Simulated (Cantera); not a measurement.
An isothermal, constant-pressure homogeneous reactor starts with C2H6 : O2 : N2 = 0.028 : 0.0099 : 1 (molar parts), equivalence ratio 9.9, at 1325 K and 1.10 bar. Integrator tolerance rtol = 1e-08.

Detailed kinetics in Cantera: GRI-Mech 3.0 (53 species, 325 reactions). GRI-Mech 3.0 stops at C3 and has no aromatics, soot or wall deposition, so with more carbon than oxygen in the feed, carbon stays in small species such as C2H2 where larger ones or solid carbon would form.

Problem. What does this change do: C2H6 0.028 to 0.1 parts?

Solution. 
| quantity | before | after |
|---|---|---|
| x(C2H6) at 200 s | 2.29e-6 (gas-phase equilibrium 7.70e-7) | 3.31e-5 (gas-phase equilibrium 2.18e-5) |
| x(O2) at 200 s | <1e-12 (gas-phase equilibrium <1e-12) | <1e-12 (gas-phase equilibrium <1e-12) |
| x(CH3) at 200 s | 1.20e-6 (gas-phase equilibrium 6.91e-7) | 4.53e-6 (gas-phase equilibrium 3.68e-6) |
| x(H2) at 200 s | 0.0402 (gas-phase equilibrium 0.0521) | 0.0883 (gas-phase equilibrium 0.104) |
| x(HO2) at 200 s | <1e-12 (gas-phase equilibrium <1e-12) | <1e-12 (gas-phase equilibrium <1e-12) |
| x(H2O) at 200 s | 0.00472 (gas-phase equilibrium 2.85e-8) | 0.00371 (gas-phase equilibrium 2.60e-8) |
| x(CH2O) at 200 s | 1.30e-9 (gas-phase equilibrium 4.79e-10) | 1.54e-9 (gas-phase equilibrium 8.29e-10) |

Problem. What does this change do: temperature 1325 to 1550 K?

Solution. 
```csv
quantity,before,after
x(C2H6) at 200 s,2.29e-6 (gas-phase equilibrium 7.70e-7),6.68e-8 (gas-phase equilibrium 1.29e-8)
x(O2) at 200 s,<1e-12 (gas-phase equilibrium <1e-12),<1e-12 (gas-phase equilibrium <1e-12)
x(CH3) at 200 s,1.20e-6 (gas-phase equilibrium 6.91e-7),2.47e-6 (gas-phase equilibrium 1.09e-6)
x(H2) at 200 s,0.0402 (gas-phase equilibrium 0.0521),0.0581 (gas-phase equilibrium 0.0590)
x(HO2) at 200 s,<1e-12 (gas-phase equilibrium <1e-12),<1e-12 (gas-phase equilibrium <1e-12)
x(H2O) at 200 s,0.00472 (gas-phase equilibrium 2.85e-8),1.41e-7 (gas-phase equilibrium 2.50e-8)
x(CH2O) at 200 s,1.30e-9 (gas-phase equilibrium 4.79e-10),4.99e-10 (gas-phase equilibrium 5.06e-10)
```

Problem. What does this change do: O2 0.0099 to 0.021 parts?

Solution. 
| quantity | before | after |
|---|---|---|
| x(C2H6) at 200 s | 2.29e-6 (gas-phase equilibrium 7.70e-7) | 1.62e-6 (gas-phase equilibrium 1.92e-7) |
| x(O2) at 200 s | <1e-12 (gas-phase equilibrium <1e-12) | <1e-12 (gas-phase equilibrium <1e-12) |
| x(CH3) at 200 s | 1.20e-6 (gas-phase equilibrium 6.91e-7) | 1.03e-6 (gas-phase equilibrium 3.45e-7) |
| x(H2) at 200 s | 0.0402 (gas-phase equilibrium 0.0521) | 0.0409 (gas-phase equilibrium 0.0643) |
| x(HO2) at 200 s | <1e-12 (gas-phase equilibrium <1e-12) | <1e-12 (gas-phase equilibrium <1e-12) |
| x(H2O) at 200 s | 0.00472 (gas-phase equilibrium 2.85e-8) | 0.0110 (gas-phase equilibrium 2.01e-7) |
| x(CH2O) at 200 s | 1.30e-9 (gas-phase equilibrium 4.79e-10) | 3.25e-9 (gas-phase equilibrium 1.23e-9) |
The temperature is held fixed by assumption; the heat of reaction is taken as removed at once.
